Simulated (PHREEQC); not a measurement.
PHREEQC input (ion-association model, wateq4f.dat):

```
SOLUTION_SPECIES
  PO4-3 + 3H+ = H3PO4  # constants of phreeqc.dat
    -log_k 21.721
    -delta_h -10.1 kJ
SOLUTION 1
  temp 25
  units mmol/kgw
  pH 7 charge
  F 29.21
  K 29
  Si 0.035
  N(-3) 0.07
  P 0.039
END
```

Output (species under 1e-08 mol/kgw left out):

```
Initial solution 1.

-----------------------------Solution composition------------------------------

	Elements           Molality       Moles

	F                 2.921e-02   2.921e-02
	K                 2.900e-02   2.900e-02
	N(-3)             7.000e-05   7.000e-05
	P                 3.900e-05   3.900e-05
	Si                3.500e-05   3.500e-05

----------------------------Description of solution----------------------------

                                       pH  =   5.410      Charge balance
                                       pe  =   4.000
                        Activity of water  =   0.999
                 Ionic strength (mol/kgw)  =   2.908e-02
                       Mass of water (kg)  =   1.000e+00
                 Total alkalinity (eq/kg)  =  -1.790e-04
                       Temperature (°C)  =  25.00
                  Electrical balance (eq)  =   3.414e-15
 Percent error, 100*(Cat-|An|)/(Cat+|An|)  =   0.00
                               Iterations  =   7
                                  Total H  = 1.110131e+02
                                  Total O  = 5.550650e+01

----------------------------Distribution of species----------------------------

                                               Log       Log       Log    mole V
   Species          Molality    Activity  Molality  Activity     Gamma  cm³/mol

   H+              4.440e-06   3.887e-06    -5.353    -5.410    -0.058      0.00
   H2O             5.551e+01   9.990e-01     1.744    -0.000     0.000     18.07
F             2.921e-02
   F-              2.901e-02   2.454e-02    -1.537    -1.610    -0.073     (0)
   HF              1.421e-04   1.430e-04    -3.847    -3.845     0.003     (0)
   HF2-            1.592e-05   1.347e-05    -4.798    -4.871    -0.073     (0)
   SiF6-2          4.364e-06   2.334e-06    -5.360    -5.632    -0.272     (0)
   H2F2            5.295e-08   5.331e-08    -7.276    -7.273     0.003     (0)
K             2.900e-02
   K+              2.900e-02   2.455e-02    -1.538    -1.610    -0.072     (0)
   KHPO4-          2.905e-08   2.491e-08    -7.537    -7.604    -0.067     (0)
N(-3)         7.000e-05
   NH4+            6.999e-05   5.959e-05    -4.155    -4.225    -0.070     (0)
P             3.900e-05
   H2PO4-          3.798e-05   3.257e-05    -4.420    -4.487    -0.067     (0)
   HPO4-2          9.727e-07   5.202e-07    -6.012    -6.284    -0.272     (0)
   KHPO4-          2.905e-08   2.491e-08    -7.537    -7.604    -0.067     (0)
   H3PO4           1.851e-08   1.864e-08    -7.733    -7.730     0.003     (0)
Si            3.500e-05
   H4SiO4          3.063e-05   3.084e-05    -4.514    -4.511     0.003     (0)
   SiF6-2          4.364e-06   2.334e-06    -5.360    -5.632    -0.272     (0)

------------------------------Saturation indices-------------------------------

  Phase               SI** log IAP   log K(298 K,   1 atm)

  Chalcedony       -0.96     -4.51   -3.55  SiO2
  Cristobalite     -0.92     -4.51   -3.59  SiO2
  H2(g)           -18.82    -21.97   -3.15  H2
  H2O(g)           -1.51     -0.00    1.51  H2O
  NH3(g)           -9.83     -8.06    1.77  NH3
  O2(g)           -45.55    -48.44   -2.89  O2
  Quartz           -0.53     -4.51   -3.98  SiO2
  Silicagel        -1.49     -4.51   -3.02  SiO2
  SiO2(a)          -1.80     -4.51   -2.71  SiO2

**For a gas, SI = log10(fugacity). Fugacity = pressure * phi / 1 atm.
  For ideal gases, phi = 1.
```

Precipitation was switched off in this run. H3PO4, which wateq4f.dat lacks, is added to it with the constant of phreeqc.dat. SiF6-2 is the database's only silicon fluoride. Rows of some solids may be left out of the saturation table. The pe isn't typed and stays at its default of 4, so the indices of metals, sulfur and redox gases mean little.
